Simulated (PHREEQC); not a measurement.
Part of a PHREEQC output (ion-association model, phreeqc.dat) (species under 1e-09 mol/kgw left out):

```
Initial solution 1.

-----------------------------Solution composition------------------------------

	Elements           Molality       Moles

	C(4)              1.138e-04   1.138e-04  Equilibrium with CO2(g)
	Cl                1.100e-02   1.100e-02
	F                 1.001e-02   1.001e-02
	K                 8.200e-04   8.200e-04
	Si                9.900e-05   9.900e-05

----------------------------Description of solution----------------------------

                                       pH  =   2.030      Charge balance
                                       pe  =   4.000
    Specific Conductance (µS/cm,  90°C)  = 11837
                        Density (g/cm³)  =   0.96561
                               Volume (L)  =   1.03628
                        Activity of water  =   0.999
                 Ionic strength (mol/kgw)  =   1.123e-02
                       Mass of water (kg)  =   1.000e+00
                 Total alkalinity (eq/kg)  =  -2.019e-02
                       Total CO2 (mol/kg)  =   1.138e-04
                       Temperature (°C)  =  90.00
                  Electrical balance (eq)  =  -3.175e-15
 Percent error, 100*(Cat-|An|)/(Cat+|An|)  =  -0.00
                               Iterations  =  12
                                  Total H  = 1.110330e+02
                                  Total O  = 5.550684e+01

----------------------------Distribution of species----------------------------

                                               Log       Log       Log    mole V
   Species          Molality    Activity  Molality  Activity     Gamma  cm³/mol

   H+              1.041e-02   9.343e-03    -1.983    -2.030    -0.047      0.00
   H2O             5.551e+01   9.994e-01     1.744    -0.000     0.000     18.66
C(4)          1.138e-04
   CO2             1.138e-04   1.141e-04    -3.944    -3.943     0.001     38.10
   HCO3-           5.760e-09   5.111e-09    -8.240    -8.291    -0.052     25.32
   (CO2)2          1.053e-09   1.056e-09    -8.978    -8.976     0.001     76.21
Cl            1.100e-02
   Cl-             1.100e-02   9.700e-03    -1.959    -2.013    -0.055     16.96
F             1.001e-02
   HF              9.776e-03   9.801e-03    -2.010    -2.009     0.001     14.03
   F-              2.165e-04   1.907e-04    -3.665    -3.720    -0.055     -3.17
   HF2-            8.757e-06   7.731e-06    -5.058    -5.112    -0.054     22.07
   SiF6-2          6.548e-07   4.036e-07    -6.184    -6.394    -0.210     41.66
K             8.200e-04
   K+              8.200e-04   7.226e-04    -3.086    -3.141    -0.055     10.10
Si            9.900e-05
   H4SiO4          9.835e-05   9.860e-05    -4.007    -4.006     0.001     49.08
   SiF6-2          6.548e-07   4.036e-07    -6.184    -6.394    -0.210     41.66

------------------------------Saturation indices-------------------------------

  Phase               SI** log IAP   log K(363 K,   1 atm)

  Chalcedony       -1.07     -4.01   -2.93  SiO2
  CO2(g)           -2.00     -3.94   -1.94  CO2	 Pressure   0.0 atm, phi 1.000
  H2(g)           -12.32    -15.44   -3.12  H2
  H2O(g)           -0.16     -0.00    0.16  H2O
  O2(g)           -41.17    -44.28   -3.11  O2
  Quartz           -0.81     -4.01   -3.19  SiO2
  SiO2(a)          -1.73     -4.01   -2.27  SiO2
  Sylvite          -6.32     -5.15    1.17  KCl

**For a gas, SI = log10(fugacity). Fugacity = pressure * phi / 1 atm.
  For ideal gases, phi = 1.
```

What share of the F does its main species hold, and what mean charge does dissolved F carry?

HF holds 98 % of the F; over all its species the charge per F is -0.02.

No solid was allowed to form. Complexes and solids missing from the database can't appear. At this temperature some constants are extrapolated from 25 °C, and those without enthalpy data are left unchanged. SiF6-2 is the database's only silicon fluoride. Rows of some solids may be left out of the saturation table. The pe isn't typed and stays at its default of 4, so the indices of metals, sulfur and redox gases mean little. Solids whose constants lack an enthalpy keep their 25 °C log K in the table.
